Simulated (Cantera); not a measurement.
Input (Python, Cantera) and output of one run.

```python
import numpy as np
import cantera as ct

gas_names = """
    N NF3
""".split()
cond_names = """
    SrF2(s) SrF2(L) Sr(a) Sr(b) Sr(L)
""".split()


def load(file, names, dense=False):
    # The tables refer to 1 bar. Condensed volumes are neglected.
    table = {s.name: s for s in ct.Species.list_from_file(file)}
    out = []
    for n in names:
        d = dict(table[n].input_data)
        d["thermo"] = dict(d["thermo"], **{"reference-pressure": 1e5})
        if dense:
            d["equation-of-state"] = {"model": "constant-volume", "density": "1e6 g/cm^3"}
        out.append(ct.Species.from_dict(d))
    return out


species = {s.name: s for s in load("nasa_gas.yaml", gas_names) + load("nasa_condensed.yaml", cond_names)}
# Each term lists the table entries of one substance; the one whose range holds T is used.
reactions = {
    '2 N(g) + 3 SrF2 = 3 Sr + 2 NF3(g)':
        [(-2, ['N']), (-3, ['SrF2(s)', 'SrF2(L)']), (3, ['Sr(a)', 'Sr(b)', 'Sr(L)']), (2, ['NF3'])],
}


def pick(names, T):
    return next(species[n] for n in names if species[n].thermo.min_temp <= T <= species[n].thermo.max_temp)


results = []
for label, terms in reactions.items():
    print(label)
    print("     T/K   dH/kJ  dS/(J/K)   dG/kJ   log10 K")
    for T in [300, 1100, 1150, 1200, 1250, 1300]:
        used = [(nu, pick(names, T)) for nu, names in terms]
        dH = sum(nu * s.thermo.h(T) for nu, s in used) / 1e6
        dS = sum(nu * s.thermo.s(T) for nu, s in used) / 1e3
        dG = dH - T * dS / 1e3
        logK = -dG * 1e6 / (ct.gas_constant * T * np.log(10))
        results.append((label, T, dH, dS, dG, logK, [s.name for _, s in used]))
        print(f"{T:8g} {dH:8.1f} {dS:8.1f} {dG:8.1f} {logK:8.2f}")
```

Result:

```
2 N(g) + 3 SrF2 = 3 Sr + 2 NF3(g)
     T/K   dH/kJ  dS/(J/K)   dG/kJ   log10 K
     300   2443.3    132.5   2403.5  -418.48
    1100   2434.8     97.6   2327.4  -110.52
    1150   2432.5     95.6   2322.6  -105.49
    1200   2429.4     92.9   2317.9  -100.89
    1250   2425.2     89.5   2313.3   -96.67
    1300   2419.9     85.4   2308.9   -92.77
```

Source: NASA polynomial tables (part measured, part estimated), evaluated in Cantera. Condensed species are held in their standard states even where they would react or evaporate.
